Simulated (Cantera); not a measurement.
A Cantera script and what it prints.

```python
import numpy as np
import cantera as ct

gas_names = """
    N2O
""".split()
cond_names = """
    VN(s) V2O5(s) V2O5(L) VO(s) VO(L)
""".split()


# ... load() reads the species with a 1 bar reference pressure and builds the phases ...
species = {s.name: s for s in load("nasa_gas.yaml", gas_names) + load("nasa_condensed.yaml", cond_names)}
# Each term lists the table entries of one substance; the one whose range holds T is used.
reactions = {
    '2 VN + V2O5 = N2O(g) + 4 VO':
        [(-2, ['VN(s)']), (-1, ['V2O5(s)', 'V2O5(L)']), (1, ['N2O']), (4, ['VO(s)', 'VO(L)'])],
}


def pick(names, T):
    return next(species[n] for n in names if species[n].thermo.min_temp <= T <= species[n].thermo.max_temp)


results = []
for label, terms in reactions.items():
    print(label)
    print("     T/K   dH/kJ  dS/(J/K)   dG/kJ   log10 K")
    for T in [300, 723, 873, 1023, 1173, 1323, 1473, 1623, 1773, 1923, 2073]:
        used = [(nu, pick(names, T)) for nu, names in terms]
        dH = sum(nu * s.thermo.h(T) for nu, s in used) / 1e6
        dS = sum(nu * s.thermo.s(T) for nu, s in used) / 1e3
        dG = dH - T * dS / 1e3
        logK = -dG * 1e6 / (ct.gas_constant * T * np.log(10))
        results.append((label, T, dH, dS, dG, logK, [s.name for _, s in used]))
        print(f"{T:8g} {dH:8.1f} {dS:8.1f} {dG:8.1f} {logK:8.2f}")
```

Result:

```
2 VN + V2O5 = N2O(g) + 4 VO
     T/K   dH/kJ  dS/(J/K)   dG/kJ   log10 K
     300    339.4    171.2    288.0   -50.15
     723    339.9    173.2    214.7   -15.51
     873    340.1    173.4    188.7   -11.29
    1023    275.7    105.1    168.2    -8.59
    1173    276.3    105.7    152.4    -6.78
    1323    278.0    107.0    136.4    -5.39
    1473    280.8    109.0    120.2    -4.26
    1623    284.6    111.5    103.7    -3.34
    1773    289.5    114.4     86.7    -2.56
    1923    295.4    117.5     69.4    -1.88
    2073    519.2    226.2     50.4    -1.27
```

Standard-state values (1 bar) from the NASA 1993 polynomials, evaluated with Cantera. VN, VO: taken at fixed stoichiometry. Condensed species are held in their standard states even where they would react or evaporate.
